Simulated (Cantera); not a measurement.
A perfectly stirred reactor is fed with C2H6 : O2 : N2 = 0.005 : 0.039 : 1 (molar parts), at 0.977 atm; it is held at 1148 K, and followed from long to short residence time.

Model: GRI-Mech 3.0 (53 species, 325 reactions), integrated in Cantera. The temperature is held fixed by assumption; the heat of reaction is taken as removed at once.

x: mole fraction; the columns are a selection and need not sum to one.

| τ (s) | x C2H6 | x O2 | x NO | x CH4 | x H2 | x H2O |
|---|---|---|---|---|---|---|
| 2.0 | 2.36e-6 | 0.0206 | … | 1.01e-7 | 4.05e-6 | 0.0143 |
| 0.92 | 3.89e-6 | 0.0207 | … | 1.99e-7 | 7.90e-6 | 0.0143 |
| 0.42 | 6.37e-6 | 0.0208 | … | 4.30e-7 | 1.55e-5 | 0.0142 |
| 0.19 | 1.05e-5 | 0.0210 | … | 1.02e-6 | 3.06e-5 | 0.0142 |
| 0.086 | 1.78e-5 | 0.0213 | … | 2.66e-6 | 6.10e-5 | 0.0141 |
| 0.039 | 3.23e-5 | 0.0219 | … | 7.68e-6 | 0.000127 | 0.0139 |
| 0.018 | 7.06e-5 | 0.0230 | … | 2.63e-5 | 0.000295 | 0.0135 |
| 0.0080 | 0.000257 | 0.0261 | … | 0.000103 | 0.000880 | 0.0114 |
| 0.0036 | 0.000915 | 0.0311 | 2.30e-10 | 0.000112 | 0.00137 | 0.00682 |
| 0.0016 | 0.00476 | 0.0373 | <1e-12 | 5.42e-7 | 8.62e-6 | 1.26e-5 |
| 0.00074 | 0.00479 | 0.0374 | <1e-12 | 3.53e-7 | 1.18e-6 | 1.33e-6 |

Problem. Complete the blanks.

Solution. 
- 2.0, x NO: 1.09e-7
- 0.92, x NO: 7.45e-8
- 0.42, x NO: 4.85e-8
- 0.19, x NO: 3.13e-8
- 0.086, x NO: 2.15e-8
- 0.039, x NO: 1.58e-8
- 0.018, x NO: 1.00e-8
- 0.0080, x NO: 2.42e-9
